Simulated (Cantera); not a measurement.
# Reactions in the system H-O-V

Source: NASA polynomial tables (part measured, part estimated), evaluated in Cantera. Values are per mole of reaction as written; species without (g) are pure solids or liquids, kept so even where they would boil at 1 bar. VO: taken at fixed stoichiometry.

H2(g) + V2O5 → V2O4 + H2O(g)

```
T (K)  ΔH° (kJ)  ΔS° (J/K)  ΔG° (kJ)  log10 K  condensed phases
-----  --------  ---------  --------  -------  ----------------
300      -118.4       31.0    -127.7    22.24  V2O5(s), V2O4(s)
1675     -189.0      -30.8    -137.4     4.28  V2O5(l), V2O4(s)
1825      -76.4       31.2    -133.3     3.81  V2O5(l), V2O4(l)
1975      -70.4       34.3    -138.2     3.65  V2O5(l), V2O4(l)
2125      -64.4       37.2    -143.5     3.53  V2O5(l), V2O4(l)
2275      -58.3       40.0    -149.3     3.43  V2O5(l), V2O4(l)
2425      -52.1       42.7    -155.5     3.35  V2O5(l), V2O4(l)
2575      -45.9       45.2    -162.1     3.29  V2O5(l), V2O4(l)
```

2 VO + 6 OH(g) → V2O5 + 3 H2O(g)

| T (K) | ΔH° (kJ) | ΔS° (J/K) | ΔG° (kJ) | log10 K | condensed phases |
|---|---|---|---|---|---|
| 300 | -1648.7 | -483.7 | -1503.5 | 261.79 | VO(s), V2O5(s) |
| 1675 | -1588.5 | -428.8 | -870.4 | 27.14 | VO(s), V2O5(l) |
| 1825 | -1589.7 | -429.4 | -806.0 | 23.07 | VO(s), V2O5(l) |
| 1975 | -1591.4 | -430.3 | -741.5 | 19.61 | VO(s), V2O5(l) |
| 2125 | -1700.7 | -483.3 | -673.6 | 16.56 | VO(l), V2O5(l) |
| 2275 | -1698.8 | -482.5 | -601.2 | 13.80 | VO(l), V2O5(l) |
| 2425 | -1696.9 | -481.6 | -528.9 | 11.39 | VO(l), V2O5(l) |
| 2575 | -1694.9 | -480.8 | -456.7 | 9.26 | VO(l), V2O5(l) |
